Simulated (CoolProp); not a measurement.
CHF3 (R23) at 203.78 K and 0.148 MPa is compressed adiabatically to 0.865 MPa with isentropic efficiency 0.8. Each further row changes one setting.

Model: reference Helmholtz-energy equation of state, Penoncello 2003, in CoolProp.

```
case             work (kJ/kg)  final temperature (K)  final density (kg/m³)
---------------  ------------  ---------------------  ---------------------
as stated                 [?]                    [?]                    [?]
efficiency 1             47.7                  284.6                    [?]
efficiency 0.65           [?]                  316.4                    [?]
```

Problem. What belongs in the gaps?

Solution. 
- as stated, work (kJ/kg): 59.6
- as stated, final temperature (K): 299.4
- as stated, final density (kg/m³): 26.1
- efficiency 1, final density (kg/m³): 27.9
- efficiency 0.65, work (kJ/kg): 73.4
- efficiency 0.65, final density (kg/m³): 24.4
